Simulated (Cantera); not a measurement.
A perfectly stirred reactor is fed with C₂H₄ : O₂ : N₂ = 0.0048 : 0.055 : 1 (molar parts), at 8.68 atm; it is held at 1000 K, and followed from long to short residence time.

Model: GRI-Mech 3.0 (53 species, 325 reactions), integrated in Cantera. GRI-Mech 3.0 was tuned for natural gas; its chemistry of ethylene as a main component is partial and can be far from experiment.

One state of this run: x C₂H₄ = 0.000694; x O₂ = 0.0425; x CH₂CO = 9.04e-5; x CH₂ = 3.00e-11; x H = 2.62e-8; x C₂H = <1e-12; x HCN = <1e-12. x: mole fraction; the columns are a selection and need not sum to one.

Task: Which value of τ (s) does it belong to?
A. 6.5
B. 0.071
C. 3.1
D. 0.016

Result: B, 0.071
